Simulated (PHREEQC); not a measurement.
Dissolve 0.014 mol Al2(SO4)3, 0.014 mol NiCl2 and 0.018 mol Na2SO4 per kg of water at 20 °C. Closed to the air; pH follows from the charge balance.

Model: ion-association model, wateq4f.dat, run in PHREEQC.

Q: Give the saturation index SI = log(IAP/K) of Boehmite (AlOOH), Ni(OH)2 (Ni(OH)2), Halite (NaCl), Basaluminite (Al4(OH)10SO4), before anything precipitates. Which could form?

A: Boehmite +0.21; Ni(OH)2 -4.67; Halite -4.83; Basaluminite +3.55. Supersaturated: Boehmite, Basaluminite. (pH 4.13.)
